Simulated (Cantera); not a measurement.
Reactions in the system C-Na-O

Standard-state values (1 bar) from the NASA 1993 polynomials, evaluated with Cantera. Values are per mole of reaction as written; species without (g) are pure solids or liquids, kept so even where they would boil at 1 bar.

6 Na + 3 CO(g) + 2 O₃(g) → 3 Na₂CO₃

```tsv
T (K)	ΔH° (kJ)	ΔS° (J/K)	ΔG° (kJ)	log10 K	condensed phases
300	-3344.4	-962.4	-3055.7	532.02	Na(s), Na₂CO₃(s)
725	-3325.7	-948.2	-2638.3	190.08	Na(l), Na₂CO₃(s)
750	-3324.2	-946.2	-2614.6	182.09	Na(l), Na₂CO₃(s)
775	-3322.5	-943.9	-2591.0	174.63	Na(l), Na₂CO₃(s)
800	-3320.5	-941.4	-2567.4	167.63	Na(l), Na₂CO₃(s)
825	-3318.3	-938.7	-2543.9	161.06	Na(l), Na₂CO₃(s)
850	-3315.9	-935.8	-2520.5	154.89	Na(l), Na₂CO₃(s)
875	-3313.3	-932.8	-2497.1	149.07	Na(l), Na₂CO₃(s)
900	-3310.4	-929.6	-2473.8	143.57	Na(l), Na₂CO₃(s)
925	-3307.4	-926.2	-2450.6	138.38	Na(l), Na₂CO₃(s)
```
